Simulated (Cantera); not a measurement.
An isothermal, constant-pressure homogeneous reactor starts with C2H6 : O2 : N2 = 0.0023 : 0.0034 : 1 (molar parts), at 1525 K and 750 Torr. Integrator tolerance rtol = 1e-08.

Cantera simulation using GRI-Mech 3.0 (53 species, 325 reactions); the numbers are that mechanism's predictions, not measurements.

What does this change do: 0.063 parts CH4 added?


```
quantity                                             before                                    after
-----------------  ----------------------------------------  ---------------------------------------
x(C2H6) at 10.0 s    8.30e-9 (gas-phase equilibrium <1e-12)  4.07e-7 (gas-phase equilibrium 8.17e-8)
x(O2) at 10.0 s     1.28e-12 (gas-phase equilibrium <1e-12)    <1e-12 (gas-phase equilibrium <1e-12)
x(CH4) at 10.0 s   9.67e-5 (gas-phase equilibrium 1.05e-12)  0.00327 (gas-phase equilibrium 0.00139)
x(HO2) at 10.0 s      <1e-12 (gas-phase equilibrium <1e-12)    <1e-12 (gas-phase equilibrium <1e-12)
x(C2H) at 10.0 s    2.99e-10 (gas-phase equilibrium <1e-12)  4.67e-9 (gas-phase equilibrium 1.18e-9)
x(H) at 10.0 s      1.55e-6 (gas-phase equilibrium 1.71e-6)  6.77e-6 (gas-phase equilibrium 7.06e-6)
x(C2H2) at 10.0 s   0.000347 (gas-phase equilibrium <1e-12)   0.0258 (gas-phase equilibrium 0.00671)
```
GRI-Mech 3.0 stops at C3 and has no aromatics, soot or wall deposition, so with more carbon than oxygen in the feed, carbon stays in small species such as C2H2 where larger ones or solid carbon would form.
